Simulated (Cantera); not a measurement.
Cantera run, input and output.

```python
import numpy as np
import cantera as ct

gas = ct.Solution("gri30.yaml")
gas.TPX = 798, 87000, {'C2H4': 1, 'O2': 4.11, 'N2': 15.5}
inlet = ct.Reservoir(gas, clone=True)
gas.equilibrate("HP")  # start burning
reactor = ct.IdealGasConstPressureReactor(gas, energy="on", clone=False)
exhaust = ct.Reservoir(gas, clone=True)
tau = [0.052, 0.026, 0.013, 0.0065, 0.0033, 0.0016, 0.00083, 0.00042, 0.00021, 0.0001, 5.3e-05, 2.6e-05][0]
for a, b in ((inlet, reactor), (reactor, exhaust)):
    ct.MassFlowController(a, b, mdot=lambda t: reactor.mass / tau)
net = ct.ReactorNet([reactor])
show = ['C2H4', 'O2', 'CH3', 'NO2', 'HCN', 'H']

rows = []
print(f"{'tau/s':>10s}{'T/K':>9s}" + "".join(f"{s:>11s}" for s in show))
for tau in [0.052, 0.026, 0.013, 0.0065, 0.0033, 0.0016, 0.00083, 0.00042, 0.00021, 0.0001, 5.3e-05, 2.6e-05]:
    net.initial_time = 0.0
    net.advance(30 * tau)
    before = gas.X
    net.advance(40 * tau)
    drift = np.max(np.abs(gas.X - before) / (gas.X + 1e-9))
    rows.append([gas.T, *gas[show].X, drift])
    print(f"{tau:10.3e}{gas.T:9.1f}" + "".join(f"{x:11.3e}" for x in gas[show].X))
```

It prints:

```
     tau/s      T/K       C2H4         O2        CH3        NO2        HCN          H
 5.200e-02   2348.1  1.255e-06  5.344e-02  1.761e-07  2.009e-06  1.103e-07  6.063e-04
 2.600e-02   2339.3  2.316e-06  5.438e-02  3.307e-07  1.358e-06  1.381e-07  7.283e-04
 1.300e-02   2321.3  4.095e-06  5.544e-02  5.992e-07  8.182e-07  1.500e-07  9.693e-04
 6.500e-03   2290.3  6.915e-06  5.667e-02  1.043e-06  4.367e-07  1.451e-07  1.427e-03
 3.300e-03   2246.9  1.123e-05  5.804e-02  1.744e-06  2.119e-07  1.338e-07  2.192e-03
 1.600e-03   2188.8  1.890e-05  5.965e-02  3.002e-06  9.194e-08  1.297e-07  3.442e-03
 8.300e-04   2129.3  3.104e-05  6.120e-02  4.968e-06  4.419e-08  1.425e-07  4.972e-03
 4.200e-04   2064.1  5.405e-05  6.299e-02  8.589e-06  2.265e-08  1.797e-07  6.851e-03
 2.100e-04   1997.2  1.005e-04  6.531e-02  1.560e-05  1.278e-08  2.548e-07  8.770e-03
 1.000e-04   1926.0  2.131e-04  6.914e-02  3.166e-05  7.450e-09  4.096e-07  1.022e-02
 5.300e-05   1861.3  4.562e-04  7.489e-02  6.392e-05  4.784e-09  6.688e-07  1.029e-02
 2.600e-05   1757.8  1.495e-03  8.845e-02  1.834e-04  2.960e-09  1.259e-06  8.058e-03
```

Computed with Cantera and GRI-Mech 3.0 (53 species, 325 reactions). GRI-Mech 3.0 was tuned for natural gas; its chemistry of ethylene as a main component is partial and can be far from experiment.
